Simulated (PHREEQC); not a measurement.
Part of a PHREEQC output (ion-association model, wateq4f.dat) (species under 1e-09 mol/kgw left out):

```
Initial solution 1.

-----------------------------Solution composition------------------------------

	Elements           Molality       Moles

	F                 3.000e-02   3.000e-02
	K                 1.500e-02   1.500e-02

----------------------------Description of solution----------------------------

                                       pH  =   3.190      Charge balance
                                       pe  =   4.000
                        Activity of water  =   0.999
                 Ionic strength (mol/kgw)  =   1.572e-02
                       Mass of water (kg)  =   1.000e+00
                 Total alkalinity (eq/kg)  =  -1.500e-02
                       Temperature (°C)  =  25.00
                  Electrical balance (eq)  =  -1.849e-12
 Percent error, 100*(Cat-|An|)/(Cat+|An|)  =  -0.00
                               Iterations  =   7
                                  Total H  = 1.110274e+02
                                  Total O  = 5.550622e+01

----------------------------Distribution of species----------------------------

                                               Log       Log       Log    mole V
   Species          Molality    Activity  Molality  Activity     Gamma  cm³/mol

   H+              7.184e-04   6.453e-04    -3.144    -3.190    -0.047      0.00
   H2O             5.551e+01   9.992e-01     1.744    -0.000     0.000     18.07
F             3.000e-02
   F-              1.499e-02   1.318e-02    -1.824    -1.880    -0.056     (0)
   HF              1.270e-02   1.275e-02    -1.896    -1.894     0.002     (0)
   HF2-            7.331e-04   6.446e-04    -3.135    -3.191    -0.056     (0)
   H2F2            4.221e-04   4.237e-04    -3.375    -3.373     0.002     (0)
K             1.500e-02
   K+              1.500e-02   1.320e-02    -1.824    -1.880    -0.056     (0)

------------------------------Saturation indices-------------------------------

  Phase               SI** log IAP   log K(298 K,   1 atm)

  H2(g)           -14.38    -17.53   -3.15  H2
  H2O(g)           -1.51     -0.00    1.51  H2O
  O2(g)           -54.43    -57.32   -2.89  O2

**For a gas, SI = log10(fugacity). Fugacity = pressure * phi / 1 atm.
  For ideal gases, phi = 1.
```

Task: What share of the F does its main species hold, and what mean charge does dissolved F carry?

Result: F- holds 50 % of the F; over all its species the charge per F is -0.52.

No solid was allowed to form. Species that the database lacks are ignored. Rows of some solids may be left out of the saturation table. The pe isn't typed and stays at its default of 4, so the indices of metals, sulfur and redox gases mean little.
